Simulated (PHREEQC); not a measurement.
PHREEQC input (ion-association model, phreeqc.dat):

```
SOLUTION 1
  temp 25
  units mol/kgw
  pH 7 charge
  C(4) 0.097
  K 0.097
  S(6) 0.019
  N(-3) 0.019
END
```

Output:

```
Initial solution 1.

-----------------------------Solution composition------------------------------

	Elements           Molality       Moles

	C(4)              9.700e-02   9.700e-02
	K                 9.700e-02   9.700e-02
	N(-3)             1.900e-02   1.900e-02
	S(6)              1.900e-02   1.900e-02

----------------------------Description of solution----------------------------

                                       pH  =   6.840      Charge balance
                                       pe  =   4.000
    Specific Conductance (µS/cm,  25°C)  = 11235
                        Density (g/cm³)  =   1.00435
                               Volume (L)  =   1.00717
                        Activity of water  =   0.996
                 Ionic strength (mol/kgw)  =   1.264e-01
                       Mass of water (kg)  =   1.000e+00
                 Total alkalinity (eq/kg)  =   7.800e-02
                       Total CO2 (mol/kg)  =   9.700e-02
                       Temperature (°C)  =  25.00
                  Electrical balance (eq)  =   7.379e-14
 Percent error, 100*(Cat-|An|)/(Cat+|An|)  =   0.00
                               Iterations  =   5
                                  Total H  = 1.111662e+02
                                  Total O  = 5.585411e+01

----------------------------Distribution of species----------------------------

                                               Log       Log       Log    mole V
   Species          Molality    Activity  Molality  Activity     Gamma  cm³/mol

   H+              1.771e-07   1.445e-07    -6.752    -6.840    -0.088      0.00
   OH-             9.384e-08   6.977e-08    -7.028    -7.156    -0.129     -3.67
   H2O             5.551e+01   9.961e-01     1.744    -0.002     0.000     18.07
C(4)          9.700e-02
   HCO3-           7.784e-02   6.026e-02    -1.109    -1.220    -0.111     25.28
   CO2             1.909e-02   1.965e-02    -1.719    -1.707     0.013     34.43
   CO3-2           5.446e-05   1.956e-05    -4.264    -4.709    -0.445     -3.99
   (CO2)2          6.887e-06   7.090e-06    -5.162    -5.149     0.013     68.87
H(0)          2.872e-25
   H2              1.436e-25   1.478e-25   -24.843   -24.830     0.013     28.61
K             9.700e-02
   K+              9.378e-02   7.004e-02    -1.028    -1.155    -0.127      9.27
   KSO4-           3.216e-03   2.489e-03    -2.493    -2.604    -0.111     34.41
N(-3)         1.900e-02
   NH4+            1.785e-02   1.292e-02    -1.748    -1.889    -0.140     18.20
   NH4SO4-         1.096e-03   8.422e-04    -2.960    -3.075    -0.114     38.22
   NH3             4.951e-05   5.097e-05    -4.305    -4.293     0.013     24.42
O(0)          0.000e+00
   O2              0.000e+00   0.000e+00   -42.736   -42.723     0.013     30.40
S(6)          1.900e-02
   SO4-2           1.469e-02   5.058e-03    -1.833    -2.296    -0.463     15.73
   KSO4-           3.216e-03   2.489e-03    -2.493    -2.604    -0.111     34.41
   NH4SO4-         1.096e-03   8.422e-04    -2.960    -3.075    -0.114     38.22
   HSO4-           9.249e-08   7.107e-08    -7.034    -7.148    -0.114     40.57

------------------------------Saturation indices-------------------------------

  Phase               SI** log IAP   log K(298 K,   1 atm)

  CO2(g)           -0.24     -1.71   -1.47  CO2
  H2(g)           -21.73    -24.83   -3.10  H2
  H2O(g)           -1.50     -0.00    1.50  H2O
  NH3(g)           -6.09     -4.29    1.80  NH3
  O2(g)           -39.83    -42.72   -2.89  O2

**For a gas, SI = log10(fugacity). Fugacity = pressure * phi / 1 atm.
  For ideal gases, phi = 1.
```

No solid was allowed to form. Carbamate, which ammonia and carbonate form, is missing from the database. Rows of some solids may be left out of the saturation table. The pe isn't typed and stays at its default of 4, so the indices of metals, sulfur and redox gases mean little.
